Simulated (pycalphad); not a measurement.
An equivalent pycalphad script:

```python
from pycalphad import Database, equilibrium, calculate, variables as v
import numpy as np
db = Database('COST507.tdb')
comps = ['B', 'N', 'VA']
phases = ['BETA_RHOMBO_B', 'BN_HP4', 'GAS', 'LIQUID']
eq = equilibrium(db, comps, phases, {v.X('N'): 0.376, v.T: np.arange(3700, 499, -100), v.P: 101325, v.N: 1}, output=['HM', 'SM'])
```

All values are pycalphad results on the COST 507 light-alloy database (1999) (1 atm), not direct measurements. These are 1990s assessments: newer ones move some temperatures and phases. Phase fractions are per mole of atoms. Diffusion is slow at the low end, where real alloys seldom reach equilibrium.

Results at three of the temperatures:

```
T = 2800.00 K, P = 101325 Pa, N = 1 mol of atoms
G = -189421 J/mol, H = 88969 J/mol, S = 99.43 J/(mol K)  (SER reference)
chemical potentials (J/mol): B -106362, N -327264
phase             fraction       x(B)       x(N)
LIQUID              0.6239     0.9999   0.000102
GAS                 0.3761   0.000341     0.9997
```

```
T = 2700.00 K, P = 101325 Pa, N = 1 mol of atoms
G = -179527 J/mol, H = 86280 J/mol, S = 98.45 J/(mol K)  (SER reference)
chemical potentials (J/mol): B -98450, N -314081
phase             fraction       x(B)       x(N)
LIQUID              0.6240     0.9999   9.25e-05
GAS                 0.3760   0.000152     0.9998
```

```
T = 2500.00 K, P = 101325 Pa, N = 1 mol of atoms
G = -167237 J/mol, H = -32187 J/mol, S = 54.02 J/(mol K)  (SER reference)
chemical potentials (J/mol): B -82978, N -307070
phase             fraction       x(B)       x(N)
BN_HP4              0.7520     0.5000     0.5000
LIQUID              0.2480     1.0000   2.98e-05
```

Changes of the phase set, refined by bisection:

| T (°C) | phases above | phases below |
|---|---|---|
| 2396.7 | GAS + LIQUID | BN_HP4 + LIQUID |
| 2074.8 | BN_HP4 + LIQUID | BETA_RHOMBO_B + BN_HP4 |

Database names, with the compositions (at.%) that they take in these runs: BN_HP4: B 50 N 50. BETA_RHOMBO_B is β-boron.
